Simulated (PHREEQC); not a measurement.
PHREEQC input (Pitzer model, pitzer.dat):

```
SOLUTION 1
  temp 25
  units mol/kgw
  pH 7 charge
  Br 3
  Na 3
  Cl 0.13
  Ca 0.065
END
```

Output:

```
Initial solution 1.

-----------------------------Solution composition------------------------------

	Elements           Molality       Moles

	Br                3.000e+00   3.000e+00
	Ca                6.500e-02   6.500e-02
	Cl                1.300e-01   1.300e-01
	Na                3.000e+00   3.000e+00

----------------------------Description of solution----------------------------

                                       pH  =   6.578      Charge balance
                                       pe  =   4.000
    Specific Conductance (µS/cm,  25°C)  = 174809
                        Density (g/cm³)  =   1.21408
                               Volume (L)  =   1.08386
                        Activity of water  =   0.882
                 Ionic strength (mol/kgw)  =   3.195e+00
                       Mass of water (kg)  =   1.000e+00
                 Total alkalinity (eq/kg)  =   3.219e-16
                       Temperature (°C)  =  25.00
                  Electrical balance (eq)  =  -5.665e-14
 Percent error, 100*(Cat-|An|)/(Cat+|An|)  =  -0.00
                               Iterations  =   6
                         Gamma iterations  =   4
                      Osmotic coefficient  =   1.12810
                         Density of water  =   0.99704
                                  Total H  = 1.110124e+02
                                  Total O  = 5.550622e+01

----------------------------Distribution of species----------------------------

                                                    MacInnes  MacInnes
                                MacInnes       Log       Log       Log    mole V
   Species          Molality    Activity  Molality  Activity     Gamma  cm³/mol

   OH-             1.068e-07   3.380e-08    -6.971    -7.471    -0.500      1.03
   H+              1.068e-07   2.640e-07    -6.971    -6.578     0.393      0.00
   H2O             5.551e+01   8.817e-01     1.744    -0.055     0.000     18.07
Br            3.000e+00
   Br-             3.000e+00   1.974e+00     0.477     0.295    -0.182     25.91
Ca            6.500e-02
   Ca+2            6.500e-02   6.785e-02    -1.187    -1.168     0.019    -15.40
Cl            1.300e-01
   Cl-             1.300e-01   7.419e-02    -0.886    -1.130    -0.244     19.59
Na            3.000e+00
   Na+             3.000e+00   3.153e+00     0.477     0.499     0.022      0.54

------------------------------Saturation indices-------------------------------

  Phase               SI** log IAP   log K(298 K,   1 atm)

  H2O(g)           -1.56     -0.05    1.50  H2O
  Halite           -2.21     -0.63    1.58  NaCl
  Portlandite     -10.92    -16.11   -5.19  Ca(OH)2

**For a gas, SI = log10(fugacity). Fugacity = pressure * phi / 1 atm.
  For ideal gases, phi = 1.
```

This is a speciation only: nothing precipitates in the calculation. Species that the database lacks are ignored. Rows of some solids may be left out of the saturation table. The pe isn't typed and stays at its default of 4, so the indices of metals, sulfur and redox gases mean little.
